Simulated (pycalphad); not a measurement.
CALPHAD calculation (pycalphad, COST 507 light-alloy database (1999)), 1 atm. These are 1990s assessments: newer ones move some temperatures and phases.

# Al-11.35Si-4.301C (wt.%): equilibrium cooling sequence

| T (K) | phases above | phases below |
|---|---|---|
| 1734.6 | AL4C3 + liquid | AL4C3 + AL8SIC7 + liquid |
| 1651.8 | AL4C3 + AL8SIC7 + liquid | AL8SIC7 + liquid |
| 1199.4 | AL8SIC7 + liquid | AL4SIC4 + AL8SIC7 + liquid |
| 1070.7 | AL4SIC4 + AL8SIC7 + liquid | AL4SIC4 + liquid |
| 864.6 | AL4SIC4 + liquid | AL4SIC4 + fcc + liquid |
| 850.1 | AL4SIC4 + fcc + liquid | AL4SIC4 + diamond (Si) + fcc |
| 698 ± 1 | AL4SIC4 + diamond (Si) + fcc | AL8SIC7 + diamond (Si) + fcc |

Changes were sought between steps of 75 K, so a narrower field can be missed. At the top of the range, 1850 K, the alloy is not yet fully liquid: it holds liquid + AL4C3.

Database names, with the compositions (at.%) that they take in these runs: AL4C3: Al 56 C 43 Si 1; AL8SIC7: Al 50 C 44 Si 6; AL4SIC4: Al 44 C 44 Si 11.
